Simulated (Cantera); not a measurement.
**Thermodynamics of silicon etching in halogen gases, feed Si + HBr + H₂**

Input: 1 mol Si, 3.4 mol HBr, a varied amount of H₂, equilibrated at 1325 K and 1.00 bar.

These are equilibrium values from Cantera (NASA tables, ideal gas, pure condensed phases), not measurements of a reactor. Candidate condensed phases: Br₂, Si; 19 gas species. The tables' values for SiBr₃ are old estimates; treat these amounts as uncertain. The numbers say what is thermodynamically allowed, not how fast it happens.

```json
[
 {"n(H₂) (mol)": "1.6", "x H₂": "0.678", "x HBr": "0.128", "x SiBr₄": "0.114", "x SiBr₂": "0.0478", "x SiHBr₃": "0.0190", "x SiBr₃": "0.0121", "n Si(s)": "0.148"},
 {"n(H₂) (mol)": "2.3", "x H₂": "0.711", "x HBr": "0.124", "x SiBr₄": "0.0928", "x SiBr₂": "0.0431", "x SiHBr₃": "0.0167", "x SiBr₃": "0.0104", "n Si(s)": "0.160"},
 {"n(H₂) (mol)": "3.3", "x H₂": "0.747", "x HBr": "0.119", "x SiBr₄": "0.0720", "x SiBr₂": "0.0380", "x SiHBr₃": "0.0141", "x SiBr₃": "0.00857", "n Si(s)": "0.178"},
 {"n(H₂) (mol)": "4.7", "x H₂": "0.781", "x HBr": "0.113", "x SiBr₄": "0.0532", "x SiBr₂": "0.0327", "x SiHBr₃": "0.0115", "x SiBr₃": "0.00683", "n Si(s)": "0.201"},
 {"n(H₂) (mol)": "6.6", "x H₂": "0.813", "x HBr": "0.106", "x SiBr₄": "0.0377", "x SiBr₂": "0.0275", "x SiHBr₃": "0.00907", "x SiBr₃": "0.00528", "n Si(s)": "0.232"},
 {"n(H₂) (mol)": "9.4", "x H₂": "0.844", "x HBr": "0.0972", "x SiBr₄": "0.0248", "x SiBr₂": "0.0223", "x SiHBr₃": "0.00675", "x SiBr₃": "0.00386", "n Si(s)": "0.274"},
 {"n(H₂) (mol)": "13", "x H₂": "0.870", "x HBr": "0.0883", "x SiBr₄": "0.0159", "x SiBr₂": "0.0179", "x SiHBr₃": "0.00490", "x SiBr₃": "0.00276", "n Si(s)": "0.324"},
 {"n(H₂) (mol)": "19", "x H₂": "0.896", "x HBr": "0.0770", "x SiBr₄": "0.00865", "x SiBr₂": "0.0132", "x SiHBr₃": "0.00315", "x SiBr₃": "0.00175", "n Si(s)": "0.396"},
 {"n(H₂) (mol)": "27", "x H₂": "0.917", "x HBr": "0.0660", "x SiBr₄": "0.00446", "x SiBr₂": "0.00946", "x SiHBr₃": "0.00194", "x SiBr₃": "0.00107", "n Si(s)": "0.476"}
]
```
x: gas mole fraction; n: condensed amount in mol.

From 1.6 mol H₂ to 27 mol H₂ the condensed part is Si(s). The main Si-bearing gas is SiBr₄ at 1.6 mol H₂ and SiBr₂ at 27 mol H₂. The share of Si in condensed phases is highest at 27 mol H₂ (47.6 %) and lowest at 1.6 mol H₂ (14.8 %).
